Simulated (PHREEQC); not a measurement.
# Acid mine or pickling water: speciation

A made-up water analysis in mg/L, 65 °C, pH 2.57, pe 12.9:

| constituent | mg/L |
|---|---|
| Na | 192 |
| K | 91 |
| Ca | 497 |
| Mg | 2.21 |
| Cl | 120 |
| S(6) as SO4 | 1820 |
| Al | 0.664 |
| Zn | 3.38 |
| Ba | 2.75 |
| Cu(2) | 53.9 |

Valence states are taken as typed.

Model: ion-association model, phreeqc.dat, run in PHREEQC.

No solid was allowed to form.

### Question
What ionic strength, specific conductance does the model give?

### Answer
ionic strength 0.0493 mol/kgw; specific conductance 7960 µS/cm.

### Question
In which forms is S present?

### Answer
SO4-2 54 %, HSO4- 21 %, CaSO4 20 %, CuSO4 1.5 %, NaSO4- 1.2 %, CaHSO4+ 0.9 % of the S.

The solution is supersaturated, for example in Barite, so a real one may precipitate; this is no full list. Species that the database lacks are ignored. Away from 25 °C the constants follow the database's enthalpies or fits; those with neither stay at their 25 °C values.
